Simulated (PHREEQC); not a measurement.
Part of a PHREEQC output (ion-association model, phreeqc.dat) (species under 1e-09 mol/kgw left out):

```
Initial solution 1.

-----------------------------Solution composition------------------------------

	Elements           Molality       Moles

	Al                8.136e-04   8.136e-04
	Br                8.154e-04   8.154e-04
	Ca                4.227e-03   4.227e-03
	Cl                6.022e-03   6.022e-03
	Cu(2)             8.849e-05   8.849e-05
	K                 3.384e-05   3.384e-05
	Mg                2.668e-04   2.668e-04
	Na                2.250e-02   2.250e-02
	S(6)              1.409e-02   1.409e-02
	Sr                2.002e-05   2.002e-05
	Zn                1.124e-04   1.124e-04

----------------------------Description of solution----------------------------

                                       pH  =   3.610
                                       pe  =   8.800
    Specific Conductance (µS/cm,  25°C)  = 3193
                        Density (g/cm³)  =   0.99917
                               Volume (L)  =   1.00320
                        Activity of water  =   0.999
                 Ionic strength (mol/kgw)  =   4.432e-02
                       Mass of water (kg)  =   1.000e+00
                 Total alkalinity (eq/kg)  =  -4.381e-04
                       Temperature (°C)  =  25.00
                  Electrical balance (eq)  =  -1.714e-04
 Percent error, 100*(Cat-|An|)/(Cat+|An|)  =  -0.29
                               Iterations  =  10
                                  Total H  = 1.110129e+02
                                  Total O  = 5.556256e+01

----------------------------Distribution of species----------------------------

                                               Log       Log       Log    mole V
   Species          Molality    Activity  Molality  Activity     Gamma  cm³/mol

   H+              2.859e-04   2.455e-04    -3.544    -3.610    -0.066      0.00
   H2O             5.551e+01   9.992e-01     1.744    -0.000     0.000     18.07
Al            8.136e-04
   AlSO4+          5.953e-04   4.930e-04    -3.225    -3.307    -0.082     (0)
   Al+3            1.164e-04   2.952e-05    -3.934    -4.530    -0.596    -41.42
   Al(SO4)2-       9.940e-05   8.232e-05    -4.003    -4.084    -0.082     (0)
   AlOH+2          2.453e-06   1.194e-06    -5.610    -5.923    -0.313    -27.30
   Al(OH)2+        4.560e-08   3.809e-08    -7.341    -7.419    -0.078     (0)
   AlHSO4+2        2.282e-08   1.073e-08    -7.642    -7.969    -0.328     (0)
Br            8.154e-04
   Br-             8.154e-04   6.644e-04    -3.089    -3.178    -0.089     24.72
   ZnBr+           6.896e-09   5.710e-09    -8.161    -8.243    -0.082     (0)
Ca            4.227e-03
   Ca+2            2.906e-03   1.418e-03    -2.537    -2.848    -0.312    -17.65
   CaSO4           1.318e-03   1.331e-03    -2.880    -2.876     0.004      7.50
   CaHSO4+         2.593e-06   2.148e-06    -5.586    -5.668    -0.082     (0)
Cl            6.022e-03
   Cl-             6.021e-03   4.950e-03    -2.220    -2.305    -0.085     18.24
   ZnCl+           5.284e-07   4.353e-07    -6.277    -6.361    -0.084    -13.93
   CuCl+           4.623e-07   3.809e-07    -6.335    -6.419    -0.084      0.82
   ZnCl2           2.234e-09   2.256e-09    -8.651    -8.647     0.004    102.03
   CuCl2           1.002e-09   1.013e-09    -8.999    -8.995     0.004     31.02
Cu(2)         8.849e-05
   Cu+2            5.751e-05   2.859e-05    -4.240    -4.544    -0.304    -26.15
   CuSO4           3.051e-05   3.082e-05    -4.516    -4.511     0.004     13.09
   CuCl+           4.623e-07   3.809e-07    -6.335    -6.419    -0.084      0.82
   CuOH+           1.413e-09   1.164e-09    -8.850    -8.934    -0.084     (0)
   CuCl2           1.002e-09   1.013e-09    -8.999    -8.995     0.004     31.02
K             3.384e-05
   K+              3.265e-05   2.680e-05    -4.486    -4.572    -0.086      9.16
   KSO4-           1.190e-06   9.942e-07    -5.924    -6.003    -0.078     34.27
Mg            2.668e-04
   Mg+2            1.656e-04   8.256e-05    -3.781    -4.083    -0.302    -21.34
   MgSO4           1.012e-04   1.022e-04    -3.995    -3.991     0.004      5.84
Na            2.250e-02
   Na+             2.192e-02   1.823e-02    -1.659    -1.739    -0.080     -1.23
   NaSO4-          5.775e-04   4.824e-04    -3.238    -3.317    -0.078     15.33
S(6)          1.409e-02
   SO4-2           1.106e-02   5.280e-03    -1.956    -2.277    -0.321     15.19
   CaSO4           1.318e-03   1.331e-03    -2.880    -2.876     0.004      7.50
   AlSO4+          5.953e-04   4.930e-04    -3.225    -3.307    -0.082     (0)
   NaSO4-          5.775e-04   4.824e-04    -3.238    -3.317    -0.078     15.33
   HSO4-           1.522e-04   1.260e-04    -3.818    -3.900    -0.082     40.44
   MgSO4           1.012e-04   1.022e-04    -3.995    -3.991     0.004      5.84
   Al(SO4)2-       9.940e-05   8.232e-05    -4.003    -4.084    -0.082     (0)
   ZnSO4           4.003e-05   4.045e-05    -4.398    -4.393     0.004     21.71
   CuSO4           3.051e-05   3.082e-05    -4.516    -4.511     0.004     13.09
   SrSO4           6.670e-06   6.739e-06    -5.176    -5.171     0.004     24.24
   Zn(SO4)2-2      3.692e-06   1.736e-06    -5.433    -5.760    -0.328    -12.14
   CaHSO4+         2.593e-06   2.148e-06    -5.586    -5.668    -0.082     (0)
   KSO4-           1.190e-06   9.942e-07    -5.924    -6.003    -0.078     34.27
   AlHSO4+2        2.282e-08   1.073e-08    -7.642    -7.969    -0.328     (0)
Sr            2.002e-05
   Sr+2            1.335e-05   6.545e-06    -4.875    -5.184    -0.310    -17.32
   SrSO4           6.670e-06   6.739e-06    -5.176    -5.171     0.004     24.24
Zn            1.124e-04
   Zn+2            6.813e-05   3.267e-05    -4.167    -4.486    -0.319    -24.88
   ZnSO4           4.003e-05   4.045e-05    -4.398    -4.393     0.004     21.71
   Zn(SO4)2-2      3.692e-06   1.736e-06    -5.433    -5.760    -0.328    -12.14
   ZnCl+           5.284e-07   4.353e-07    -6.277    -6.361    -0.084    -13.93
   ZnBr+           6.896e-09   5.710e-09    -8.161    -8.243    -0.082     (0)
   ZnCl2           2.234e-09   2.256e-09    -8.651    -8.647     0.004    102.03

------------------------------Saturation indices-------------------------------

  Phase               SI** log IAP   log K(298 K,   1 atm)

  Al(OH)3(a)       -4.50      6.30   10.80  Al(OH)3
  Alunite           0.34     -1.06   -1.40  KAl3(SO4)2(OH)6
  Celestite        -0.80     -7.46   -6.66  SrSO4
  Gibbsite         -1.81      6.30    8.11  Al(OH)3
  Gypsum           -0.55     -5.13   -4.58  CaSO4:2H2O
  H2(g)           -24.87    -27.97   -3.10  H2
  H2O(g)           -1.50     -0.00    1.50  H2O
  Halite           -5.61     -4.04    1.57  NaCl
  O2(g)           -33.55    -36.44   -2.89  O2
  Sylvite          -7.78     -6.88    0.90  KCl
  Zn(OH)2(e)       -8.77      2.73   11.50  Zn(OH)2

**For a gas, SI = log10(fugacity). Fugacity = pressure * phi / 1 atm.
  For ideal gases, phi = 1.
```

Problem. What share of the Cu does its main species hold, and what mean charge does dissolved Cu carry?

Solution. Cu+2 holds 65 % of the Cu; over all its species the charge per Cu is 1.31.

Precipitation was switched off in this run. Rows of some solids may be left out of the saturation table.
